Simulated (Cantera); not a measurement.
Standard-state values (1 bar) from the NASA 1993 polynomials, evaluated with Cantera. Values are per mole of reaction as written; species without (g) are pure solids or liquids, kept so even where they would boil at 1 bar.

Hg + NO₂(g) ⇌ NO(g) + HgO

```json
[
 {"T (K)": "423", "ΔH° (kJ)": "___", "ΔS° (J/K)": "___", "ΔG° (kJ)": "___", "log10 K": "___"},
 {"T (K)": "473", "ΔH° (kJ)": "-31.9", "ΔS° (J/K)": "-30.5", "ΔG° (kJ)": "-17.5", "log10 K": "1.93"},
 {"T (K)": "523", "ΔH° (kJ)": "-31.4", "ΔS° (J/K)": "-29.4", "ΔG° (kJ)": "-16.0", "log10 K": "1.60"},
 {"T (K)": "573", "ΔH° (kJ)": "-30.8", "ΔS° (J/K)": "-28.4", "ΔG° (kJ)": "-14.6", "log10 K": "1.33"},
 {"T (K)": "623", "ΔH° (kJ)": "___", "ΔS° (J/K)": "___", "ΔG° (kJ)": "___", "log10 K": "___"},
 {"T (K)": "673", "ΔH° (kJ)": "___", "ΔS° (J/K)": "___", "ΔG° (kJ)": "___", "log10 K": "___"},
 {"T (K)": "723", "ΔH° (kJ)": "___", "ΔS° (J/K)": "___", "ΔG° (kJ)": "___", "log10 K": "___"},
 {"T (K)": "773", "ΔH° (kJ)": "-28.4", "ΔS° (J/K)": "-24.7", "ΔG° (kJ)": "-9.3", "log10 K": "0.63"}
]
```

Problem. Fill in the missing entries.

Solution. 
- 423, ΔH° (kJ): -32.5
- 423, ΔS° (J/K): -31.8
- 423, ΔG° (kJ): -19.1
- 423, log10 K: 2.35
- 623, ΔH° (kJ): -30.2
- 623, ΔS° (J/K): -27.4
- 623, ΔG° (kJ): -13.2
- 623, log10 K: 1.10
- 673, ΔH° (kJ): -29.6
- 673, ΔS° (J/K): -26.4
- 673, ΔG° (kJ): -11.8
- 673, log10 K: 0.92
- 723, ΔH° (kJ): -29.0
- 723, ΔS° (J/K): -25.6
- 723, ΔG° (kJ): -10.5
- 723, log10 K: 0.76
